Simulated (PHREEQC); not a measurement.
Make-up at 25 °C: 0.088 mol/kgw H3AsO4, 0.0035 mol/kgw NaHCO3 and 0.0083 mol/kgw NaCl. Closed to the air; pH follows from the charge balance.

Computed with PHREEQC (ion-association model, wateq4f.dat).

```yaml
pH: 1.77
ionic_strength: 0.0312 mol/kgw
total_alkalinity: -84.5 meq/kg
```

```
species  molality  activity   log γ
-------  --------  --------  ------
H3AsO4     0.0651    0.0656   0.003
H2AsO4-    0.0229    0.0194  -0.072
H+         0.0194    0.0169  -0.059
Na+        0.0118    0.0100  -0.071
Cl-       0.00830   0.00699  -0.074
CO2       0.00350   0.00352   0.003
HAsO4-2   1.54e-7   7.93e-8  -0.287
HCO3-     1.08e-7   9.24e-8  -0.069
```

This is a speciation only: nothing precipitates in the calculation. Species that the database lacks are ignored.
